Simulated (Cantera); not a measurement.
# Dilute partial oxidation

A perfectly stirred reactor is fed with 1.25 % C2H4, 2.88 % O2, 95.9 % N2, at 15.0 bar; it is held at 1050 K, and followed from long to short residence time.

Cantera simulation using GRI-Mech 3.0 (53 species, 325 reactions); the numbers are that mechanism's predictions, not measurements. GRI-Mech 3.0 was tuned for natural gas; its chemistry of ethylene as a main component is partial and can be far from experiment. The pressure lies above the range GRI-Mech 3.0 was tuned for (to about 10 atm). The temperature is held fixed by assumption; the heat of reaction is taken as removed at once.

```json
[
 {"τ (s)": "2.1", "x C2H4": "0.000787", "x O2": "0.000449", "x H": "7.72e-8", "x C2H6": "4.06e-5", "x HO2": "1.35e-6"},
 {"τ (s)": "0.73", "x C2H4": "0.000923", "x O2": "0.000765", "x H": "1.28e-7", "x C2H6": "3.99e-5", "x HO2": "2.85e-6"},
 {"τ (s)": "0.25", "x C2H4": "0.00110", "x O2": "0.00133", "x H": "2.09e-7", "x C2H6": "3.71e-5", "x HO2": "5.85e-6"},
 {"τ (s)": "0.086", "x C2H4": "0.00136", "x O2": "0.00234", "x H": "3.24e-7", "x C2H6": "3.25e-5", "x HO2": "1.15e-5"},
 {"τ (s)": "0.029", "x C2H4": "0.00187", "x O2": "0.00429", "x H": "4.52e-7", "x C2H6": "2.66e-5", "x HO2": "2.22e-5"},
 {"τ (s)": "0.010", "x C2H4": "0.00287", "x O2": "0.00776", "x H": "5.44e-7", "x C2H6": "2.12e-5", "x HO2": "3.98e-5"},
 {"τ (s)": "0.0035", "x C2H4": "0.00468", "x O2": "0.0130", "x H": "5.78e-7", "x C2H6": "1.70e-5", "x HO2": "6.40e-5"},
 {"τ (s)": "0.0012", "x C2H4": "0.00756", "x O2": "0.0197", "x H": "5.28e-7", "x C2H6": "1.20e-5", "x HO2": "8.85e-5"},
 {"τ (s)": "0.00041", "x C2H4": "0.0108", "x O2": "0.0259", "x H": "3.55e-7", "x C2H6": "4.91e-6", "x HO2": "8.63e-5"}
]
```
x: mole fraction; the columns are a selection and need not sum to one.
